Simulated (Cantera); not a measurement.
A Cantera script and its output.

```python
import numpy as np
import cantera as ct

gas = ct.Solution("gri30.yaml")
gas.TPX = 348, 220000, {'C2H6': 1, 'O2': 2.69, 'N2': 10.5}
flame = ct.FreeFlame(gas, width=0.023)
flame.set_refine_criteria(ratio=3, slope=0.08, curve=0.16)
flame.transport_model = "mixture-averaged"
flame.solve(loglevel=0, auto=True)
z, T = flame.grid, flame.T
thick = (T[-1] - T[0]) / np.gradient(T, z).max()
show = ['C2H6', 'O2', 'N2O', 'C2H', 'H', 'HCN']
print(f"laminar burning velocity  {flame.velocity[0] * 100:.3f} cm/s")
print(f"burnt temperature         {T[-1]:.1f} K")
print(f"thermal thickness         {thick * 1e3:.4f} mm")
print(f"grid points               {len(z)}")
z0 = z[flame.heat_release_rate.argmax()]
print(f"{'z/mm':>9s}{'T/K':>9s}{'u/(m/s)':>9s}" + "".join(f"{s:>11s}" for s in show))
rows = []
for k in (-3, -2, -1.5, -1, -0.5, -0.25, 0, 0.25, 0.5, 1, 2, 4, 8):
    zz = z0 + k * thick
    rows.append([k * thick, np.interp(zz, z, T), np.interp(zz, z, flame.velocity),
                 *(np.interp(zz, z, flame.X[gas.species_index(s)]) for s in show)])
    print(f"{rows[-1][0] * 1e3:9.3f}{rows[-1][1]:9.1f}{rows[-1][2]:9.3f}" + "".join(f"{x:11.3e}" for x in rows[-1][3:]))
```

Result:

```
laminar burning velocity  32.889 cm/s
burnt temperature         2105.8 K
thermal thickness         0.2325 mm
grid points               156
     z/mm      T/K  u/(m/s)       C2H6         O2        N2O        C2H          H        HCN
   -0.698    348.2    0.330  7.036e-02  1.892e-01  4.665e-13  2.682e-31  1.974e-17  2.079e-10
   -0.465    351.1    0.334  7.009e-02  1.883e-01  1.118e-11  5.490e-28  5.575e-16  4.893e-09
   -0.349    365.8    0.349  6.958e-02  1.864e-01  1.016e-10  5.024e-25  2.072e-14  4.449e-08
   -0.233    477.0    0.462  6.645e-02  1.758e-01  1.403e-09  7.944e-20  8.212e-11  6.014e-07
   -0.116    981.0    0.984  4.348e-02  1.262e-01  1.359e-08  4.852e-11  8.651e-06  5.354e-06
   -0.058   1403.5    1.443  1.716e-02  8.039e-02  2.954e-08  3.019e-08  2.066e-04  1.142e-05
    0.000   1776.7    1.859  9.679e-04  3.509e-02  4.642e-08  1.601e-06  2.002e-03  2.096e-05
    0.058   1948.6    2.041  4.098e-06  1.126e-02  4.685e-08  2.495e-06  4.623e-03  2.707e-05
    0.116   2000.1    2.089  3.059e-08  3.562e-03  3.836e-08  6.686e-07  5.752e-03  2.253e-05
    0.233   2030.3    2.112  2.148e-11  7.666e-04  2.648e-08  2.840e-08  5.565e-03  1.135e-05
    0.465   2054.9    2.133  2.399e-15  3.138e-04  1.869e-08  2.572e-10  4.284e-03  3.631e-06
    0.930   2077.1    2.154  2.329e-18  1.376e-04  1.282e-08  6.911e-13  2.809e-03  8.478e-07
    1.860   2092.9    2.169  8.195e-21  4.679e-05  8.402e-09  1.959e-15  1.615e-03  1.927e-07
```

Computed with Cantera and GRI-Mech 3.0 (53 species, 325 reactions). Burning velocities carry a grid error of a few per cent, more on coarse grids.
